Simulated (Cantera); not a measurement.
# CCl4 + HCl (fluorocarbon and chlorocarbon gases)

Input: 1 mol CCl4, 0.37 mol HCl, equilibrated at 2125 K and 0.140 bar.

Equilibrium computed with Cantera from the NASA thermochemical tables; the gas is ideal and each condensed phase is pure. Candidate condensed phases: C, C6H6, C7H8, C8H18; 91 gas species. Rates play no part.

```json
{
  "x(Cl)": "0.836",
  "x(HCl)": "0.0909",
  "x(Cl2)": "0.0730",
  "x(C2Cl2)": "0.000101",
  "x(CCl2)": "1.02e-5",
  "x(H)": "7.51e-6",
  "n(C(graphite))": "0.999 mol",
  "gas_amount": "4.072 mol"
}
```
